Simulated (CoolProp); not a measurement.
The fluid at 460.85 K and 0.0139 MPa expands adiabatically to 0.0012 MPa with isentropic efficiency 1. The same conditions are run with several fluids, on thermodynamics alone (safety and materials aside).

Computed with CoolProp (reference Helmholtz-energy equation of state of each fluid (dodecamethylcyclohexasiloxane (D6): Colonna 2008; methane: Setzmann 1991; octamethylcyclotetrasiloxane (D4): Thol 2015; n-dodecane: Lemmon 2004)).

| fluid | work (kJ/kg) | final temperature (K) | final density (kg/m³) |
|---|---|---|---|
| dodecamethylcyclohexasiloxane (D6) | 20.7 | 448.1 | 0.144 |
| methane | 459 | 271.9 | 0.00851 |
| octamethylcyclotetrasiloxane (D4) | 30.9 | 442.2 | 0.0969 |
| n-dodecane | 53.4 | 437.2 | 0.0563 |
